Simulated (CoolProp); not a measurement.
A single-stage vapour-compression cycle with the fluid: evaporating at 326.15 K (dew point), condensing at 378.15 K (bubble point), superheat 5 K, subcooling 5 K, compressor efficiency 0.65, no pressure losses. The same conditions are run with several fluids, on thermodynamics alone (safety and materials aside).

Model: reference Helmholtz-energy equation of state of each fluid (acetone: Lemmon 2006; toluene: Lemmon 2006; n-perfluorobutane: Gao 2022; R236FA: Pan 2012; isobutene: Lemmon 2005; n-butane: Bücker 2006), in CoolProp.

### Question
Rank acetone, toluene, n-perfluorobutane, R236FA, isobutene, n-butane by cooling COP, highest first.

### Answer
toluene (3.59), acetone (3.57), n-butane (2.95), isobutene (2.93), R236FA (2.52), n-perfluorobutane (1.44)

```csv
fluid,pressure ratio,discharge temperature (K),refrigerating effect (kJ/kg),volumetric capacity (kJ/m³)
acetone,4.64,412.5,404,814
toluene,6.18,396.6,314,148
n-perfluorobutane,3.26,378.2,20.2,1260
R236FA,3.39,382.7,66.2,2740
isobutene,3.06,387.5,205,3200
n-butane,3.14,383.5,208,2680
```

The compression ends wet for: n-perfluorobutane.
